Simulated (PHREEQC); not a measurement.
Part of a PHREEQC output (ion-association model, wateq4f.dat) (species under 1e-09 mol/kgw left out):

```
Initial solution 1.

-----------------------------Solution composition------------------------------

	Elements           Molality       Moles

	Cu(2)             6.100e-02   6.100e-02
	N(5)              1.300e-01   1.300e-01
	S(6)              6.100e-02   6.100e-02

----------------------------Description of solution----------------------------

                                       pH  =   1.156      Charge balance
                                       pe  =   4.000
                        Activity of water  =   0.994
                 Ionic strength (mol/kgw)  =   2.553e-01
                       Mass of water (kg)  =   1.000e+00
                 Total alkalinity (eq/kg)  =  -1.300e-01
                       Temperature (°C)  =  43.00
                  Electrical balance (eq)  =   4.597e-11
 Percent error, 100*(Cat-|An|)/(Cat+|An|)  =   0.00
                               Iterations  =   9
                                  Total H  = 1.111424e+02
                                  Total O  = 5.614022e+01

----------------------------Distribution of species----------------------------

                                               Log       Log       Log    mole V
   Species          Molality    Activity  Molality  Activity     Gamma  cm³/mol

   H+              8.909e-02   6.976e-02    -1.050    -1.156    -0.106      0.00
   H2O             5.551e+01   9.944e-01     1.744    -0.002     0.000     18.18
Cu(2)         6.100e-02
   Cu+2            5.178e-02   1.523e-02    -1.286    -1.817    -0.531     (0)
   CuSO4           9.217e-03   9.775e-03    -2.035    -2.010     0.026     (0)
   CuOH+           3.135e-09   2.171e-09    -8.504    -8.663    -0.160     (0)
N(5)          1.300e-01
   NO3-            1.300e-01   8.643e-02    -0.886    -1.063    -0.177     (0)
S(6)          6.100e-02
   HSO4-           4.091e-02   2.883e-02    -1.388    -1.540    -0.152     (0)
   SO4-2           1.088e-02   2.795e-03    -1.963    -2.554    -0.590     (0)
   CuSO4           9.217e-03   9.775e-03    -2.035    -2.010     0.026     (0)

------------------------------Saturation indices-------------------------------

  Phase               SI** log IAP   log K(316 K,   1 atm)

  Antlerite       -11.68     -3.39    8.29  Cu3(OH)4SO4
  Brochantite     -18.24     -2.90   15.34  Cu4(OH)6SO4
  Chalcanthite     -1.80     -4.38   -2.58  CuSO4:5H2O
  Cu(OH)2          -7.51      0.49    8.00  Cu(OH)2
  Cu2(OH)3NO3      -9.75     -1.24    8.52  Cu2(OH)3NO3
  CuOCuSO4        -13.92     -3.88   10.05  CuO:CuSO4
  CuSO4            -6.62     -4.37    2.25  CuSO4
  H2(g)           -10.31    -13.54   -3.22  H2
  H2O(g)           -1.07     -0.00    1.07  H2O
  Langite         -18.04     -2.90   15.14  Cu4(OH)6SO4:H2O
  O2(g)           -56.83    -59.83   -3.00  O2
  Tenorite         -6.49      0.49    6.98  CuO

**For a gas, SI = log10(fugacity). Fugacity = pressure * phi / 1 atm.
  For ideal gases, phi = 1.
```

Task: What share of the S does its main species hold, and what mean charge does dissolved S carry?

Result: HSO4- holds 67 % of the S; over all its species the charge per S is -1.03.

This is a speciation only: nothing precipitates in the calculation. Away from 25 °C the constants follow the database's enthalpies or fits; those with neither stay at their 25 °C values. Rows of some solids may be left out of the saturation table. The pe isn't typed and stays at its default of 4, so the indices of metals, sulfur and redox gases mean little. Solids whose constants lack an enthalpy keep their 25 °C log K in the table.
